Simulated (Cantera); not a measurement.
What does this Cantera script print?

```python
import numpy as np
import cantera as ct

gas_names = """
    C CN CO CO2 C2 CCN CNC C2N2 C2O C3 C3O2 C4 C4N2 C5 N NCO NO NO2 NO3 N2 N2O O O2 O3 Si SiC SiC2 SiN
    SiO SiO2 Si2 Si2C Si2N Si3
""".split()
cond_names = """
    C(gr) Si(cr) Si(L) SiC(b) SiO2(Lqz) SiO2(hqz) SiO2(L) Si2N2O(s) Si3N4(a)
""".split()


# ... load() reads the species with a 1 bar reference pressure and builds the phases ...
atoms = {
    'SiC': {'Si': 1, 'C': 1},
    'CO2': {'C': 1, 'O': 2},
    'N2': {'N': 2},
}
top_T = {'C(gr)': 4500, 'SiC(b)': 3050, 'Si2N2O(s)': 2100, 'Si3N4(a)': 2400}  # K; cautious upper limits of use, not melting points


# ... equilibrate(T, P, feed) seeds the gas with the atoms and calls Mixture.equilibrate('TP', solver="vcs", rtol=1e-11, max_steps=5000) ...
results = []
feed = {'SiC': 1, 'CO2': 1.4, 'N2': 340}  # mol
T = 1623.15  # K
P = 100000  # Pa
mix = equilibrate(T, P, feed)
results.append((T, P, feed, dict(zip(mix.species_names, mix.species_moles))))
x = sorted(zip(gas.X, gas.species_names), reverse=True)
print(f"T = {T:g} K  P = {P:g} Pa  gas = {mix.phase_moles(0):.4g} mol")
print("   x: " + "  ".join(f"{s} {v:.3e}" for v, s in x if v > 1e-05))
print("   condensed (mol): " + ("  ".join(f"{mix.phase(i).name} {mix.phase_moles(i):.4g}"
      for i in range(1, mix.n_phases) if mix.phase_moles(i) > 1e-12) or "none"))
```

Output:

```
T = 1623.15 K  P = 100000 Pa  gas = 341.8 mol
   x: N2 9.933e-01  CO 6.727e-03
   condensed (mol): C(gr) 0.1006  Si2N2O(s) 0.4994
```

Method: chemical equilibrium by Gibbs-energy minimisation in Cantera with the NASA 1993 tables (ideal gas, pure condensed phases).
